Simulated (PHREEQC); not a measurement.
PHREEQC input (ion-association model, phreeqc.dat):

```
SOLUTION 1
  temp 30
  units mmol/kgw
  pH 7 charge
  K 5.4
  Si 0.085
  C(4) 19
END
```

Output (species under 1e-12 mol/kgw left out):

```
Initial solution 1.

-----------------------------Solution composition------------------------------

	Elements           Molality       Moles

	C(4)              1.900e-02   1.900e-02
	K                 5.400e-03   5.400e-03
	Si                8.500e-05   8.500e-05

----------------------------Description of solution----------------------------

                                       pH  =   5.894      Charge balance
                                       pe  =   4.000
    Specific Conductance (µS/cm,  30°C)  = 673
                        Density (g/cm³)  =   0.99613
                               Volume (L)  =   1.00504
                        Activity of water  =   1.000
                 Ionic strength (mol/kgw)  =   5.402e-03
                       Mass of water (kg)  =   1.000e+00
                 Total alkalinity (eq/kg)  =   5.400e-03
                       Total CO2 (mol/kg)  =   1.900e-02
                       Temperature (°C)  =  30.00
                  Electrical balance (eq)  =  -1.059e-17
 Percent error, 100*(Cat-|An|)/(Cat+|An|)  =  -0.00
                               Iterations  =   8
                                  Total H  = 1.110182e+02
                                  Total O  = 5.554996e+01

----------------------------Distribution of species----------------------------

                                               Log       Log       Log    mole V
   Species          Molality    Activity  Molality  Activity     Gamma  cm³/mol

   H+              1.372e-06   1.278e-06    -5.863    -5.894    -0.031      0.00
   OH-             1.244e-08   1.148e-08    -7.905    -7.940    -0.035     -3.90
   H2O             5.551e+01   9.996e-01     1.744    -0.000     0.000     18.09
C(4)          1.900e-02
   CO2             1.359e-02   1.361e-02    -1.867    -1.866     0.001     34.68
   HCO3-           5.401e-03   5.001e-03    -2.268    -2.301    -0.033     25.06
   (CO2)2          3.985e-06   3.990e-06    -5.400    -5.399     0.001     69.35
   CO3-2           2.744e-07   2.017e-07    -6.562    -6.695    -0.134     -4.82
K             5.400e-03
   K+              5.400e-03   4.984e-03    -2.268    -2.302    -0.035      9.20
Si            8.500e-05
   H4SiO4          8.499e-05   8.509e-05    -4.071    -4.070     0.001     51.69
   H3SiO4-         1.258e-08   1.162e-08    -7.900    -7.935    -0.034     28.11

------------------------------Saturation indices-------------------------------

  Phase               SI** log IAP   log K(303 K,   1 atm)

  Chalcedony       -0.58     -4.07   -3.49  SiO2
  CO2(g)           -0.34     -1.87   -1.52  CO2
  H2(g)           -19.85    -22.96   -3.11  H2
  H2O(g)           -1.38     -0.00    1.38  H2O
  O2(g)           -41.95    -44.88   -2.93  O2
  Quartz           -0.16     -4.07   -3.91  SiO2
  SiO2(a)          -1.40     -4.07   -2.67  SiO2

**For a gas, SI = log10(fugacity). Fugacity = pressure * phi / 1 atm.
  For ideal gases, phi = 1.
```

This is a speciation only: nothing precipitates in the calculation. Species that the database lacks are ignored. Rows of some solids may be left out of the saturation table. The pe isn't typed and stays at its default of 4, so the indices of metals, sulfur and redox gases mean little.
